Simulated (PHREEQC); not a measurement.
Part of a PHREEQC output (ion-association model, wateq4f.dat) (species under 1e-09 mol/kgw left out):

```
Initial solution 1.

-----------------------------Solution composition------------------------------

	Elements           Molality       Moles

	As(5)             7.400e-03   7.400e-03
	Cl                1.600e-02   1.600e-02
	Fe(2)             9.200e-03   9.200e-03
	S(6)              9.200e-03   9.200e-03

----------------------------Description of solution----------------------------

                                       pH  =   1.889      Charge balance
                                       pe  =   4.000
                        Activity of water  =   0.999
                 Ionic strength (mol/kgw)  =   4.228e-02
                       Mass of water (kg)  =   1.000e+00
                 Total alkalinity (eq/kg)  =  -2.340e-02
                       Temperature (°C)  =  25.00
                  Electrical balance (eq)  =  -3.092e-13
 Percent error, 100*(Cat-|An|)/(Cat+|An|)  =  -0.00
                               Iterations  =   9
                                  Total H  = 1.110506e+02
                                  Total O  = 5.557262e+01

----------------------------Distribution of species----------------------------

                                               Log       Log       Log    mole V
   Species          Molality    Activity  Molality  Activity     Gamma  cm³/mol

   H+              1.500e-02   1.291e-02    -1.824    -1.889    -0.065      0.00
   H2O             5.551e+01   9.991e-01     1.744    -0.000     0.000     18.07
As(5)         7.400e-03
   H3AsO4          5.028e-03   5.077e-03    -2.299    -2.294     0.004     (0)
   H2AsO4-         2.372e-03   1.971e-03    -2.625    -2.705    -0.081     (0)
   HAsO4-2         2.217e-08   1.056e-08    -7.654    -7.976    -0.322     (0)
Cl            1.600e-02
   Cl-             1.592e-02   1.311e-02    -1.798    -1.882    -0.084     (0)
   FeCl+           8.228e-05   6.869e-05    -4.085    -4.163    -0.078     (0)
Fe(2)         9.200e-03
   Fe+2            7.546e-03   3.795e-03    -2.122    -2.421    -0.299     (0)
   FeSO4           1.425e-03   1.439e-03    -2.846    -2.842     0.004     (0)
   FeHSO4+         1.470e-04   1.221e-04    -3.833    -3.913    -0.081     (0)
   FeCl+           8.228e-05   6.869e-05    -4.085    -4.163    -0.078     (0)
S(6)          9.200e-03
   SO4-2           4.407e-03   2.132e-03    -2.356    -2.671    -0.315     (0)
   HSO4-           3.221e-03   2.677e-03    -2.492    -2.572    -0.080     (0)
   FeSO4           1.425e-03   1.439e-03    -2.846    -2.842     0.004     (0)
   FeHSO4+         1.470e-04   1.221e-04    -3.833    -3.913    -0.081     (0)

------------------------------Saturation indices-------------------------------

  Phase               SI** log IAP   log K(298 K,   1 atm)

  As2O5(cr)       -12.82     -4.59    8.23  As2O5
  H2(g)           -11.78    -14.93   -3.15  H2
  H2O(g)           -1.51     -0.00    1.51  H2O
  Melanterite      -2.89     -5.09   -2.21  FeSO4:7H2O
  O2(g)           -59.63    -62.52   -2.89  O2

**For a gas, SI = log10(fugacity). Fugacity = pressure * phi / 1 atm.
  For ideal gases, phi = 1.
```

Problem. What share of the Fe does its main species hold, and what mean charge does dissolved Fe carry?

Solution. Fe+2 holds 82 % of the Fe; over all its species the charge per Fe is 1.67.

Precipitation was switched off in this run. Species that the database lacks are ignored. Rows of some solids may be left out of the saturation table. The pe isn't typed and stays at its default of 4, so the indices of metals, sulfur and redox gases mean little.
